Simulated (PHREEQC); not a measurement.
Synthetic water in mmol/kgw, 25 °C, pH 3.2:

```json
[
 {"constituent": "Na", "mmol/kgw": "101"},
 {"constituent": "K", "mmol/kgw": "1.66"},
 {"constituent": "Ca", "mmol/kgw": "0.744"},
 {"constituent": "Mg", "mmol/kgw": "2.82"},
 {"constituent": "Cl", "mmol/kgw": "72"},
 {"constituent": "S(6)", "mmol/kgw": "37.1"}
]
```

Valence states are taken as typed.

All values are PHREEQC results (Pitzer model, pitzer.dat), not measurements.

Task: Give the saturation index SI = log(IAP/K) of Epsomite (MgSO4:7H2O), Mirabilite (Na2SO4:10H2O), Hexahydrite (MgSO4:6H2O), Thenardite (Na2SO4), Kieserite (MgSO4:H2O), before anything precipitates. Which could form?

Result: Epsomite -3.34; Mirabilite -3.07; Hexahydrite -3.62; Thenardite -4.00; Kieserite -4.92. All of them are undersaturated. (pH 3.20.)
